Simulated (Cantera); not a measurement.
What does this Cantera script print?

```python
import numpy as np
import cantera as ct

gas_names = [...]  # 136 gases of nasa_gas.yaml made of C, H, N, O
cond_names = """
    C(gr) C6H6(L) C7H8(L) C8H18(L),n-octa H2O(s) H2O(L)
""".split()


# ... load() reads the species with a 1 bar reference pressure and builds the phases ...
atoms = {
    'C2H6': {'C': 2, 'H': 6},
    'O2': {'O': 2},
    'N2': {'N': 2},
}
top_T = {'C(gr)': 4500}  # K; cautious upper limits of use, not melting points


# ... equilibrate(T, P, feed) seeds the gas with the atoms and calls Mixture.equilibrate('TP', solver="vcs", rtol=1e-11, max_steps=5000) ...
results = []
feed = {'C2H6': 1, 'O2': 0.066, 'N2': 11}  # mol
P = 1333.22  # Pa
for T in [1200, 1350, 1500, 1650, 1800, 1950, 2100]:
    mix = equilibrate(T, P, feed)
    results.append((T, P, feed, dict(zip(mix.species_names, mix.species_moles))))

top = {s: max(r[3][s] / sum(r[3][g] for g in gas_names) for r in results) for s in gas_names}
cols = sorted((s for s in top if top[s] > 0.001), key=lambda s: -top[s])[:6]
seen = [c for c in cond_names if any(r[3].get(c, 0) > 1e-12 for r in results)]
print("log10 of partial pressures in bar; condensed amounts in mol")
print(f"{'T/K':>10s}" + "".join(f"{s[:9]:>10s}" for s in cols + seen))
for T, P, feed, n in results:
    ng = sum(n[g] for g in gas_names)
    print(f"{T:10.4g}" + "".join(f"{np.log10(max(n[s] / ng * P / 1e5, 1e-99)):10.3f}" for s in cols)
          + "".join(f"{n.get(c, 0):10.4g}" for c in seen))
```

Output:

```
log10 of partial pressures in bar; condensed amounts in mol
       T/K        N2        H2         H        CO       HCN     C(gr)
      1200    -1.984    -2.548    -7.979    -3.905    -6.394     1.867
      1350    -1.984    -2.548    -6.897    -3.905    -5.753     1.866
      1500    -1.984    -2.549    -6.029    -3.905    -5.242     1.862
      1650    -1.984    -2.550    -5.317    -3.905    -4.826     1.851
      1800    -1.985    -2.553    -4.722    -3.905    -4.481     1.831
      1950    -1.986    -2.559    -4.220    -3.906    -4.192     1.793
      2100    -1.989    -2.574    -3.793    -3.907    -3.950     1.732
```

Cantera equilibrium calculation (NASA polynomials, part measured and part estimated; ideal gas, pure solids and liquids).
